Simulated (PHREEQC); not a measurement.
Part of a PHREEQC output (ion-association model, phreeqc.dat) (species under 1e-09 mol/kgw left out):

```
Initial solution 1.

-----------------------------Solution composition------------------------------

	Elements           Molality       Moles

	Na                1.260e-01   1.260e-01
	P                 4.200e-02   4.200e-02

----------------------------Description of solution----------------------------

                                       pH  =  11.609      Charge balance
                                       pe  =   4.000
    Specific Conductance (µS/cm,  40°C)  = 14886
                        Density (g/cm³)  =   0.99977
                               Volume (L)  =   1.00742
                        Activity of water  =   0.997
                 Ionic strength (mol/kgw)  =   2.156e-01
                       Mass of water (kg)  =   1.000e+00
                 Total alkalinity (eq/kg)  =   8.400e-02
                       Temperature (°C)  =  40.00
                  Electrical balance (eq)  =  -6.132e-12
 Percent error, 100*(Cat-|An|)/(Cat+|An|)  =  -0.00
                               Iterations  =  10
                                  Total H  = 1.110466e+02
                                  Total O  = 5.569130e+01

----------------------------Distribution of species----------------------------

                                               Log       Log       Log    mole V
   Species          Molality    Activity  Molality  Activity     Gamma  cm³/mol

   OH-             1.708e-02   1.186e-02    -1.768    -1.926    -0.158     -3.08
   H2O             5.551e+01   9.969e-01     1.744    -0.001     0.000     18.16
Na            1.260e-01
   Na+             1.249e-01   9.219e-02    -0.903    -1.035    -0.132     -0.30
   NaHPO4-         1.098e-03   8.086e-04    -2.959    -3.092    -0.133     51.85
P             4.200e-02
   PO4-3           2.492e-02   1.097e-03    -1.603    -2.960    -1.357    -20.81
   HPO4-2          1.598e-02   4.499e-03    -1.796    -2.347    -0.551      7.93
   NaHPO4-         1.098e-03   8.086e-04    -2.959    -3.092    -0.133     51.85
   H2PO4-          2.235e-07   1.646e-07    -6.651    -6.784    -0.133     33.59

------------------------------Saturation indices-------------------------------

  Phase               SI** log IAP   log K(313 K,   1 atm)

  H2(g)           -31.30    -34.43   -3.13  H2
  H2O(g)           -1.14     -0.00    1.14  H2O
  O2(g)           -15.93    -18.91   -2.98  O2

**For a gas, SI = log10(fugacity). Fugacity = pressure * phi / 1 atm.
  For ideal gases, phi = 1.
```

What share of the P does its main species hold, and what mean charge does dissolved P carry?

PO4-3 holds 59 % of the P; over all its species the charge per P is -2.57.

No solid was allowed to form. Species that the database lacks are ignored. Away from 25 °C the constants follow the database's enthalpies or fits; those with neither stay at their 25 °C values. Rows of some solids may be left out of the saturation table. The pe isn't typed and stays at its default of 4, so the indices of metals, sulfur and redox gases mean little. Solids whose constants lack an enthalpy keep their 25 °C log K in the table.
